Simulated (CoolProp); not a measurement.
A single-stage vapour-compression cycle with R1234yf: evaporating at 267.15 K (dew point), condensing at 307.15 K (bubble point), superheat 0 K, subcooling 5 K, compressor efficiency 0.7, no pressure losses. Each further row changes one setting.

Model: reference Helmholtz-energy equation of state, Lemmon 2022, in CoolProp.

```json
[
 {"case": "as stated", "cooling COP": "3.86", "pressure ratio": "3.40", "discharge temperature (K)": "313.1", "refrigerating effect (kJ/kg)": "120", "volumetric capacity (kJ/m³)": "1730"},
 {"case": "evaporating temperature 272.15 K", "cooling COP": "4.61", "pressure ratio": "2.86", "discharge temperature (K)": "312.0", "refrigerating effect (kJ/kg)": "[?]", "volumetric capacity (kJ/m³)": "2110"},
 {"case": "condensing temperature 302.15 K", "cooling COP": "[?]", "pressure ratio": "2.97", "discharge temperature (K)": "307.7", "refrigerating effect (kJ/kg)": "127", "volumetric capacity (kJ/m³)": "1840"},
 {"case": "subcooling 10 K", "cooling COP": "4.08", "pressure ratio": "3.40", "discharge temperature (K)": "313.1", "refrigerating effect (kJ/kg)": "127", "volumetric capacity (kJ/m³)": "1840"},
 {"case": "superheat 10 K", "cooling COP": "3.92", "pressure ratio": "3.40", "discharge temperature (K)": "323.0", "refrigerating effect (kJ/kg)": "129", "volumetric capacity (kJ/m³)": "1780"},
 {"case": "compressor efficiency 0.6", "cooling COP": "[?]", "pressure ratio": "3.40", "discharge temperature (K)": "317.9", "refrigerating effect (kJ/kg)": "120", "volumetric capacity (kJ/m³)": "1730"}
]
```

Fill in the missing entries.


- evaporating temperature 272.15 K, refrigerating effect (kJ/kg): 124
- condensing temperature 302.15 K, cooling COP: 4.57
- compressor efficiency 0.6, cooling COP: 3.30
